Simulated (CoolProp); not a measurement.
A single-stage vapour-compression cycle with the fluid: evaporating at 313.15 K (dew point), condensing at 353.15 K (bubble point), superheat 0 K, subcooling 5 K, compressor efficiency 0.85, no pressure losses. The same conditions are run with several fluids, on thermodynamics alone (safety and materials aside).

Computed with CoolProp (reference Helmholtz-energy equation of state of each fluid (hydrogen sulfide: Lemmon 2006; isobutane: Bücker 2006; R123: Younglove 1994; cis-2-butene: Lemmon 2005; 1-butene: Lemmon 2005; R21: Platzer 1990)). The equations of Platzer and Polt are older, rougher fits.

```tsv
fluid	cooling COP	pressure ratio	discharge temperature (K)	refrigerating effect (kJ/kg)	volumetric capacity (kJ/m³)
hydrogen sulfide	4.82	2.22	392.3	290	14200
isobutane	5.28	2.53	353.2	218	2970
R123	5.79	3.17	353.2	128	1230
cis-2-butene	5.72	2.76	355.9	291	2330
1-butene	5.53	2.61	353.6	255	2840
R21	5.92	2.90	371.5	183	2300
```

The compression ends wet for: isobutane; R123.
